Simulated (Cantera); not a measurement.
## Adiabatic ignition

An adiabatic, constant-pressure homogeneous reactor starts with C₂H₄ : O₂ : N₂ = 0.37 : 2.73 : 10.3 (molar parts), at 1550 K and 560000 Pa.

Computed with Cantera and GRI-Mech 3.0 (53 species, 325 reactions). GRI-Mech 3.0 was tuned for natural gas; its chemistry of ethylene as a main component is partial and can be far from experiment.

| t (s) | T (K) | x C₂H₄ | x O₂ | x HCO | x CH₃ | x NO | x CO |
|---|---|---|---|---|---|---|---|
| 5.00e-6 | 1550 | 0.0274 | 0.203 | 1.56e-6 | 6.61e-5 | 3.22e-12 | 0.000103 |
| 1.18e-5 | 2107 | <1e-12 | 0.128 | 7.09e-8 | 5.15e-9 | 6.89e-6 | 0.0328 |
| 2.79e-5 | 2352 | <1e-12 | 0.119 | 5.35e-9 | <1e-12 | 7.25e-5 | 0.00819 |
| 6.60e-5 | 2440 | <1e-12 | 0.119 | 4.94e-10 | <1e-12 | 0.000177 | 0.00286 |
| 0.000156 | 2455 | <1e-12 | 0.119 | 2.49e-10 | <1e-12 | 0.000334 | 0.00191 |
| 0.000368 | 2454 | <1e-12 | 0.119 | 2.44e-10 | <1e-12 | 0.000680 | 0.00188 |
| 0.000871 | 2453 | <1e-12 | 0.119 | 2.41e-10 | <1e-12 | 0.00147 | 0.00187 |
| 0.00206 | 2449 | <1e-12 | 0.118 | 2.33e-10 | <1e-12 | 0.00319 | 0.00185 |
| 0.00486 | 2443 | <1e-12 | 0.116 | 2.20e-10 | <1e-12 | 0.00646 | 0.00180 |
| 0.0115 | 2434 | <1e-12 | 0.114 | 2.03e-10 | <1e-12 | 0.0110 | 0.00173 |
| 0.0271 | 2428 | <1e-12 | 0.113 | 1.92e-10 | <1e-12 | 0.0140 | 0.00169 |
| 0.0641 | 2427 | <1e-12 | 0.112 | 1.90e-10 | <1e-12 | 0.0145 | 0.00168 |
| 0.152 | 2427 | <1e-12 | 0.112 | 1.90e-10 | <1e-12 | 0.0145 | 0.00168 |
| 0.358 | 2427 | <1e-12 | 0.112 | 1.90e-10 | <1e-12 | 0.0145 | 0.00168 |
| 0.846 | 2427 | <1e-12 | 0.112 | 1.90e-10 | <1e-12 | 0.0145 | 0.00168 |
| 2.00 | 2427 | <1e-12 | 0.112 | 1.90e-10 | <1e-12 | 0.0145 | 0.00168 |
x: mole fraction; the columns are a selection and need not sum to one.

```yaml
time_of_steepest_temperature_rise: 8.63 µs
temperature at 2.00 s: 2427 K
equilibrium_temperature: 2427 K
x(C₂H₄) at 2.00 s: <1e-12 (gas-phase equilibrium <1e-12)
x(O₂) at 2.00 s: 0.112 (gas-phase equilibrium 0.112)
x(HCO) at 2.00 s: 1.90e-10 (gas-phase equilibrium 1.90e-10)
```
